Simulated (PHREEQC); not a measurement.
**Arsenic or selenium liquor (model solution)**

Consider water at 78 °C with 0.06 mol/kgw H3AsO3, 0.0059 mol/kgw NaOH and 0.00015 mol/kgw NaCl. Closed to the air; pH follows from the charge balance.

Equilibrium calculation in PHREEQC: ion-association model, wateq4f.dat.

This is a speciation only: nothing precipitates in the calculation.

Predict the pH.

pH 7.42.

In which forms is As present?

H3AsO3 90 %, H2AsO3- 9.8 % of the As.

Complexes and solids missing from the database can't appear. At this temperature some constants are extrapolated from 25 °C, and those without enthalpy data are left unchanged.
